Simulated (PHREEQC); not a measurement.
# Cooling-tower water: an equilibrium model

Model water analysis in mmol/kgw, 5 °C, pH 6.88, pe 0.9:

```csv
constituent,mmol/kgw
Na,6.34
K,0.0422
Ca,3.95
Mg,0.843
Cl,10.6
S(6),2.41
Alkalinity (meq/kgw),0.865
N(-3),0.00595
```

Valence states are taken as typed.

The numbers come from PHREEQC with the ion-association model, phreeqc.dat.

**Question.** Give the saturation index SI = log(IAP/K) of Halite (NaCl), Gypsum (CaSO4:2H2O), before anything precipitates. Which could form?

**Answer.** Halite -5.85; Gypsum -1.02. All of them are undersaturated. (pH 6.88.)

Constants without temperature data keep their 25 °C values here.
